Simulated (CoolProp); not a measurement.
The fluid at 293.15 K and 3.19 MPa is throttled through a valve to 2.08 MPa with no heat exchange. The same conditions are run with several fluids, on thermodynamics alone (safety and materials aside).

Computed with CoolProp (reference Helmholtz-energy equation of state of each fluid (ethanol: Schroeder 2014; 1-butene: Lemmon 2005; isopentane: Lemmon 2006; isohexane: Lemmon 2006; c-C4F8 (RC318): Platzer 1990)). The equations of Platzer and Polt are older, rougher fits.

```tsv
fluid	temperature change (K)	final density (kg/m³)
ethanol	+0.4	791
1-butene	+0.3	597
isopentane	+0.4	622
isohexane	+0.5	655
c-C4F8 (RC318)	+0.2	1530
```
